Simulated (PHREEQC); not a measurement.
PHREEQC input (ion-association model, wateq4f.dat):

```
SOLUTION 1
  temp 23
  units mmol/kgw
  pH 7 charge
  Se(6) 1.8
  Cl 32
  Ca 16
END
```

Output (species under 1e-08 mol/kgw left out):

```
Initial solution 1.

-----------------------------Solution composition------------------------------

	Elements           Molality       Moles

	Ca                1.600e-02   1.600e-02
	Cl                3.200e-02   3.200e-02
	Se(6)             1.800e-03   1.800e-03

----------------------------Description of solution----------------------------

                                       pH  =   2.528      Charge balance
                                       pe  =   4.000
                        Activity of water  =   0.999
                 Ionic strength (mol/kgw)  =   5.316e-02
                       Mass of water (kg)  =   1.000e+00
                 Total alkalinity (eq/kg)  =  -3.600e-03
                       Temperature (°C)  =  23.00
                  Electrical balance (eq)  =   1.076e-16
 Percent error, 100*(Cat-|An|)/(Cat+|An|)  =   0.00
                               Iterations  =   8
                                  Total H  = 1.110160e+02
                                  Total O  = 5.551342e+01

----------------------------Distribution of species----------------------------

                                               Log       Log       Log    mole V
   Species          Molality    Activity  Molality  Activity     Gamma  cm³/mol

   H+              3.482e-03   2.966e-03    -2.458    -2.528    -0.070      0.00
   H2O             5.551e+01   9.991e-01     1.744    -0.000     0.000     18.06
Ca            1.600e-02
   Ca+2            1.600e-02   7.461e-03    -1.796    -2.127    -0.331     (0)
Cl            3.200e-02
   Cl-             3.200e-02   2.590e-02    -1.495    -1.587    -0.092     (0)
Se(6)         1.800e-03
   SeO4-2          1.682e-03   7.538e-04    -2.774    -3.123    -0.349     (0)
   HSeO4-          1.181e-04   9.662e-05    -3.928    -4.015    -0.087     (0)

------------------------------Saturation indices-------------------------------

  Phase               SI** log IAP   log K(296 K,   1 atm)

  H2(g)           -13.06    -16.20   -3.14  H2
  H2O(g)           -1.56     -0.00    1.56  H2O
  O2(g)           -57.76    -60.64   -2.88  O2
  Portlandite     -20.03      2.93   22.95  Ca(OH)2

**For a gas, SI = log10(fugacity). Fugacity = pressure * phi / 1 atm.
  For ideal gases, phi = 1.
```

Precipitation was switched off in this run. Rows of some solids may be left out of the saturation table. The pe isn't typed and stays at its default of 4, so the indices of metals, sulfur and redox gases mean little.
